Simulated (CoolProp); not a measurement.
A single-stage vapour-compression cycle with the fluid: evaporating at 288.15 K (dew point), condensing at 358.15 K (bubble point), superheat 2 K, subcooling 8 K, compressor efficiency 0.85, no pressure losses. The same conditions are run with several fluids, on thermodynamics alone (safety and materials aside).

Computed with CoolProp (reference Helmholtz-energy equation of state of each fluid (R245fa: Akasaka 2015; hydrogen sulfide: Lemmon 2006; cyclopropane: Polt 1992; n-perfluoropentane: Gao 2022; R141b: Lemmon 2006; 1-butene: Lemmon 2005)). The equations of Platzer and Polt are older, rougher fits.

| fluid | cooling COP | pressure ratio | discharge temperature (K) | refrigerating effect (kJ/kg) | volumetric capacity (kJ/m³) |
|---|---|---|---|---|---|
| R245fa | 2.52 | 8.83 | 358.1 | 113 | (withheld) |
| hydrogen sulfide | 2.28 | 4.43 | 440.0 | 286 | 7420 |
| cyclopropane | (withheld) | 5.08 | 383.5 | 268 | (withheld) |
| n-perfluoropentane | 1.59 | 9.29 | 358.2 | 28.6 | 206 |
| R141b | 2.83 | 8.94 | 368.9 | 159 | 421 |
| 1-butene | 2.55 | 6.12 | (withheld) | 223 | (withheld) |

Problem. Fill in the missing entries.

Solution. 
- R245fa, volumetric capacity (kJ/m³): 663
- cyclopropane, cooling COP: 2.57
- cyclopropane, volumetric capacity (kJ/m³): 2860
- 1-butene, discharge temperature (K): 362.7
- 1-butene, volumetric capacity (kJ/m³): 1210

The compression ends wet for: R245fa; n-perfluoropentane.
